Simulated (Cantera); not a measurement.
A Cantera script and what it prints.

```python
import numpy as np
import cantera as ct

gas_names = """
    O2 CL2
""".split()
cond_names = """
    Mg(cr) MgCL2(s) MgO(s)
""".split()


def load(file, names, dense=False):
    # The tables refer to 1 bar. Condensed volumes are neglected.
    table = {s.name: s for s in ct.Species.list_from_file(file)}
    out = []
    for n in names:
        d = dict(table[n].input_data)
        d["thermo"] = dict(d["thermo"], **{"reference-pressure": 1e5})
        if dense:
            d["equation-of-state"] = {"model": "constant-volume", "density": "1e6 g/cm^3"}
        out.append(ct.Species.from_dict(d))
    return out


species = {s.name: s for s in load("nasa_gas.yaml", gas_names) + load("nasa_condensed.yaml", cond_names)}
T = 900
g = {n: (s.thermo.h(T) - T * s.thermo.s(T)) / (ct.gas_constant * T * np.log(10)) for n, s in species.items()}
valid = cond_names  # the entries whose range holds T


def stable(la, lb):
    # potentials (over RT ln 10) of the two non-metals from log10 p(O2) and log10 p(CL2) in bar
    mu = {}
    mu["O"] = (g["O2"] + la) / 2
    mu["Cl"] = (g["CL2"] + lb) / 2
    cost = {}
    for n in valid:
        c = species[n].composition
        cost[n] = (g[n] - sum(c.get(e, 0) * m for e, m in mu.items())) / c["Mg"]
    return min(cost, key=cost.get)


results = []
for lb in [0, -3.9, -7.8, -11.7, -15.6, -19.4, -23.3, -27.2, -31.1, -35]:
    row = [stable(la, lb) for la in [-15, -13.9, -12.9, -11.8, -10.7, -9.7, -8.6, -7.5, -6.5, -5.4, -4.3, -3.3, -2.2, -1.1, -0.1, 1]]
    results.append(row)
    print(f"{lb:6.1f}  " + " ".join(f"{valid.index(n):x}" for n in row))
print("key: " + ", ".join(f"{i:x} {n}" for i, n in enumerate(valid)))
```

Result:

```
   0.0  1 1 1 1 1 1 1 1 1 1 1 1 1 1 2 2
  -3.9  1 1 1 1 1 1 1 2 2 2 2 2 2 2 2 2
  -7.8  2 2 2 2 2 2 2 2 2 2 2 2 2 2 2 2
 -11.7  2 2 2 2 2 2 2 2 2 2 2 2 2 2 2 2
 -15.6  2 2 2 2 2 2 2 2 2 2 2 2 2 2 2 2
 -19.4  2 2 2 2 2 2 2 2 2 2 2 2 2 2 2 2
 -23.3  2 2 2 2 2 2 2 2 2 2 2 2 2 2 2 2
 -27.2  2 2 2 2 2 2 2 2 2 2 2 2 2 2 2 2
 -31.1  2 2 2 2 2 2 2 2 2 2 2 2 2 2 2 2
 -35.0  2 2 2 2 2 2 2 2 2 2 2 2 2 2 2 2
key: 0 Mg(cr), 1 MgCL2(s), 2 MgO(s)
```

Standard-state values (1 bar) from the NASA 1993 polynomials, evaluated with Cantera. Not in the tables: oxide halides.
